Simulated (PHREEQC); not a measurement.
PHREEQC input (ion-association model, phreeqc.dat):

```
SOLUTION 1
  temp 50
  units mol/kgw
  pH 7 charge
  N(5) 0.0098
  Pb 0.0049
  Cl 8e-05
  Cu(2) 4e-05
  S(6) 0.00164
  Na 0.0028
END
```

Output (species under 1e-10 mol/kgw left out):

```
Initial solution 1.

-----------------------------Solution composition------------------------------

	Elements           Molality       Moles

	Cl                8.000e-05   8.000e-05
	Cu(2)             4.000e-05   4.000e-05
	N(5)              9.800e-03   9.800e-03
	Na                2.800e-03   2.800e-03
	Pb                4.900e-03   4.900e-03
	S(6)              1.640e-03   1.640e-03

----------------------------Description of solution----------------------------

                                       pH  =   3.408      Charge balance
                                       pe  =   4.000
    Specific Conductance (µS/cm,  50°C)  = 2401
                        Density (g/cm³)  =   0.98961
                               Volume (L)  =   1.01237
                        Activity of water  =   1.000
                 Ionic strength (mol/kgw)  =   1.623e-02
                       Mass of water (kg)  =   1.000e+00
                 Total alkalinity (eq/kg)  =  -4.800e-04
                       Temperature (°C)  =  50.00
                  Electrical balance (eq)  =  -1.952e-18
 Percent error, 100*(Cat-|An|)/(Cat+|An|)  =  -0.00
                               Iterations  =   9
                                  Total H  = 1.110129e+02
                                  Total O  = 5.554218e+01

----------------------------Distribution of species----------------------------

                                               Log       Log       Log    mole V
   Species          Molality    Activity  Molality  Activity     Gamma  cm³/mol

   H+              4.381e-04   3.911e-04    -3.358    -3.408    -0.049      0.00
   OH-             1.604e-10   1.399e-10    -9.795    -9.854    -0.059     -3.67
   H2O             5.551e+01   9.997e-01     1.744    -0.000     0.000     18.23
Cl            8.000e-05
   Cl-             6.892e-05   6.020e-05    -4.162    -4.220    -0.059     18.35
   PbCl+           1.107e-05   9.687e-06    -4.956    -5.014    -0.058      8.69
   CuCl+           1.291e-08   1.129e-08    -7.889    -7.947    -0.058     -4.00
   PbCl2           5.984e-10   6.007e-10    -9.223    -9.221     0.002     36.47
Cu(2)         4.000e-05
   Cu+2            3.712e-05   2.251e-05    -4.430    -4.648    -0.217    -26.77
   CuSO4           2.868e-06   2.879e-06    -5.542    -5.541     0.002     15.38
   CuCl+           1.291e-08   1.129e-08    -7.889    -7.947    -0.058     -4.00
   CuOH+           6.580e-10   5.755e-10    -9.182    -9.240    -0.058     (0)
N(5)          9.800e-03
   NO3-            9.482e-03   8.251e-03    -2.023    -2.084    -0.060     31.28
   PbNO3+          3.180e-04   2.784e-04    -3.498    -3.555    -0.058     (0)
Na            2.800e-03
   Na+             2.791e-03   2.450e-03    -2.554    -2.611    -0.057     -0.39
   NaSO4-          8.622e-06   7.589e-06    -5.064    -5.120    -0.055     13.21
Pb            4.900e-03
   Pb+2            3.885e-03   2.281e-03    -2.411    -2.642    -0.231    -15.59
   PbSO4           6.825e-04   6.851e-04    -3.166    -3.164     0.002     (0)
   PbNO3+          3.180e-04   2.784e-04    -3.498    -3.555    -0.058     (0)
   PbCl+           1.107e-05   9.687e-06    -4.956    -5.014    -0.058      8.69
   Pb(SO4)2-2      3.270e-06   1.920e-06    -5.485    -5.717    -0.231     (0)
   PbOH+           1.299e-07   1.137e-07    -6.886    -6.944    -0.058     (0)
   Pb2OH+3         1.924e-08   5.807e-09    -7.716    -8.236    -0.520     (0)
   PbCl2           5.984e-10   6.007e-10    -9.223    -9.221     0.002     36.47
S(6)          1.640e-03
   SO4-2           8.974e-04   5.340e-04    -3.047    -3.272    -0.225     16.52
   PbSO4           6.825e-04   6.851e-04    -3.166    -3.164     0.002     (0)
   HSO4-           4.205e-05   3.681e-05    -4.376    -4.434    -0.058     41.38
   NaSO4-          8.622e-06   7.589e-06    -5.064    -5.120    -0.055     13.21
   Pb(SO4)2-2      3.270e-06   1.920e-06    -5.485    -5.717    -0.231     (0)
   CuSO4           2.868e-06   2.879e-06    -5.542    -5.541     0.002     15.38

------------------------------Saturation indices-------------------------------

  Phase               SI** log IAP   log K(323 K,   1 atm)

  Anglesite         1.75     -5.91   -7.67  PbSO4
  H2(g)           -14.93    -18.07   -3.14  H2
  H2O(g)           -0.92     -0.00    0.92  H2O
  Halite           -8.42     -6.83    1.59  NaCl
  O2(g)           -45.78    -48.81   -3.03  O2
  Pb(OH)2          -3.18      4.17    7.36  Pb(OH)2

**For a gas, SI = log10(fugacity). Fugacity = pressure * phi / 1 atm.
  For ideal gases, phi = 1.
```

Precipitation was switched off in this run. The solution is supersaturated, for example in Anglesite, so a real one may precipitate; this is no full list. At this temperature some constants are extrapolated from 25 °C, and those without enthalpy data are left unchanged. Rows of some solids may be left out of the saturation table. The pe isn't typed and stays at its default of 4, so the indices of metals, sulfur and redox gases mean little. Solids whose constants lack an enthalpy keep their 25 °C log K in the table.
